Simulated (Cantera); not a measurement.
Predominance diagram of Ba at 1350 K against the partial pressures of O₂ and F₂ (log10, bar). Standard-state values (1 bar) from the NASA 1993 polynomials, evaluated with Cantera. Candidates: Ba(l), BaF₂(s), BaO(s). Only these pure phases compete in this equilibrium. Not in the tables: the peroxide, oxide halides.

```
log p(F₂) \ log p(O₂)
        columns: -10, -9.5, -9, -8.6, -8.1, -7.6, -7.1, -6.7, -6.2, -5.7, -5.2, -4.8, -4.3, -3.8, -3.3, -2.9, -2.4, -1.9, -1.4, -1, -0.5, 0
      1  A A A A A A A A A A A A A A A A A A A A A A
   -0.7  A A A A A A A A A A A A A A A A A A A A A A
   -2.4  A A A A A A A A A A A A A A A A A A A A A A
   -4.1  A A A A A A A A A A A A A A A A A A A A A A
   -5.9  A A A A A A A A A A A A A A A A A A A A A A
   -7.6  A A A A A A A A A A A A A A A A A A A A A A
   -9.3  A A A A A A A A A A A A A A A A A A A A A A
    -11  A A A A A A A A A A A A A A A A A A A A A A
  -12.7  A A A A A A A A A A A A A A A A A A A A A A
  -14.4  A A A A A A A A A A A A A A A A A A A A A A
  -16.1  A A A A A A A A A A A A A A A A A A A A A A
  -17.9  A A A A A A A A A A A A A A A A A A A A A A
  -19.6  A A A A A A A A A A A A A A A A A A A A A A
  -21.3  A A A A A A A A A A A A A A A A A A A A A A
    -23  A A A A A A A A A A A A A A A A A B B B B B
```

A: BaF₂(s); B: BaO(s).
